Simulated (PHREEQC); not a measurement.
Synthetic water in mg/kgw, 25 °C, pH 6.31:

```json
[
 {"constituent": "Na", "mg/kgw": "2050"},
 {"constituent": "K", "mg/kgw": "3580"},
 {"constituent": "Ca", "mg/kgw": "28.5"},
 {"constituent": "Mg", "mg/kgw": "77.1"},
 {"constituent": "Cl", "mg/kgw": "6900"},
 {"constituent": "S(6) as SO4", "mg/kgw": "32.9"},
 {"constituent": "Alkalinity as HCO3", "mg/kgw": "3.48"},
 {"constituent": "Sr", "mg/kgw": "209"},
 {"constituent": "B", "mg/kgw": "22"},
 {"constituent": "Br", "mg/kgw": "329"}
]
```

Valence states are taken as typed.

Equilibrium calculation in PHREEQC: Pitzer model, pitzer.dat.

| quantity | before | after |
|---|---|---|
| CO2 (mol/kgw) | 4.31e-5 | 6.41e-5 |
| B(OH)4- (mol/kgw) | 3.61e-6 | 3.57e-6 |
| MgB(OH)4+ (mol/kgw) | 8.09e-8 | 8.34e-8 |
| CaB(OH)4+ (mol/kgw) | 3.12e-8 | 3.24e-8 |
| CO3-2 (mol/kgw) | 1.64e-8 | 9.63e-9 |
| HSO4- (mol/kgw) | 4.64e-9 | 2.70e-9 |
| SI of Celestite (SrSO4) | -0.64 | -0.72 |
| SI of Sylvite (KCl) | -2.94 | -2.67 |

Question: Which change was made?
A) temperature from 25 to 5 °C at the same typed pH
B) pH from 6.31 to 5.81 at the same alkalinity
C) Cl from 6900 to 3450 mg/kgw

Answer: A, temperature from 25 to 5 °C at the same typed pH

No solid was allowed to form. Constants without temperature data keep their 25 °C values here.
